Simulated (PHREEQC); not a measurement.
PHREEQC input (Pitzer model, pitzer.dat):

```
SOLUTION 1
  temp 9.3
  units mol/kgw
  pH 7 charge
  K 5.8
END
```

Output:

```
Initial solution 1.

-----------------------------Solution composition------------------------------

	Elements           Molality       Moles

	K                 5.800e+00   5.800e+00

----------------------------Description of solution----------------------------

                                       pH  =  16.148      Charge balance
                                       pe  =   4.000
    Specific Conductance (µS/cm,   9°C)  = 359276
                        Density (g/cm³)  =   1.21774
                               Volume (L)  =   1.08843
                        Activity of water  =   0.705
                 Ionic strength (mol/kgw)  =   5.800e+00
                       Mass of water (kg)  =   1.000e+00
                 Total alkalinity (eq/kg)  =   5.800e+00
                       Temperature (°C)  =   9.30
                  Electrical balance (eq)  =  -1.675e-09
 Percent error, 100*(Cat-|An|)/(Cat+|An|)  =  -0.00
                               Iterations  =  16
                         Gamma iterations  =   5
                      Osmotic coefficient  =   1.66946
                         Density of water  =   0.99976
                                  Total H  = 1.168124e+02
                                  Total O  = 6.130622e+01

----------------------------Distribution of species----------------------------

                                                    MacInnes  MacInnes
                                MacInnes       Log       Log       Log    mole V
   Species          Molality    Activity  Molality  Activity     Gamma  cm³/mol

   OH-             5.800e+00   2.744e+01     0.763     1.438     0.675      3.19
   H+              4.683e-16   7.106e-17   -15.329   -16.148    -0.819      0.00
   H2O             5.551e+01   7.055e-01     1.744    -0.152     0.000     18.02
K             5.800e+00
   K+              5.800e+00   5.829e+00     0.763     0.766     0.002     12.02

------------------------------Saturation indices-------------------------------

  Phase               SI** log IAP   log K(282 K,   1 atm)

  H2O(g)           -2.08     -0.15    1.93  H2O

**For a gas, SI = log10(fugacity). Fugacity = pressure * phi / 1 atm.
  For ideal gases, phi = 1.
```

Precipitation was switched off in this run. In brines, pH and single-ion activities rest on the MacInnes convention. Away from 25 °C the constants follow the database's enthalpies or fits; those with neither stay at their 25 °C values. Rows of some solids may be left out of the saturation table. The pe isn't typed and stays at its default of 4, so the indices of metals, sulfur and redox gases mean little. Solids whose constants lack an enthalpy keep their 25 °C log K in the table.
